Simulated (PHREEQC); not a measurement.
Consider water at 40 °C with 0.2 mol/kgw Na2S and 0.006 mol/kgw NaAsO2. Closed to the air; pH follows from the charge balance.

Computed with PHREEQC (ion-association model, wateq4f.dat).

```json
{
  "pH": "12.25",
  "ionic_strength": "0.530 mol/kgw",
  "activity_of_water": "0.988",
  "total_alkalinity": "406 meq/kg"
}
```

```
species       molality  activity   log γ
------------  --------  --------  ------
Na+              0.406     0.284  -0.155
S-2              0.124    0.0252  -0.692
OH-             0.0806    0.0500  -0.207
HS-             0.0714    0.0443  -0.207
H2AsO3-        0.00364   0.00265  -0.137
AsS(OH)(HS)-   0.00230   0.00155  -0.173
HAsO3-2        6.13e-5   1.73e-5  -0.550
H3AsO3         1.10e-6   1.24e-6   0.053
AsO3-3         1.72e-7   9.95e-9  -1.237
H2S            1.32e-7   1.49e-7   0.053
```

Precipitation was switched off in this run. With this much S-2 the pH rests on the database's HS-/S-2 constant; if that pK is higher, the solution is more alkaline. Away from 25 °C the constants follow the database's enthalpies or fits; those with neither stay at their 25 °C values. The database's pK near 12.9 for HS-/S-2 is now thought far too low, so its S-2 is overstated. The polysulfide entries of wateq4f.dat were taken out for this run.
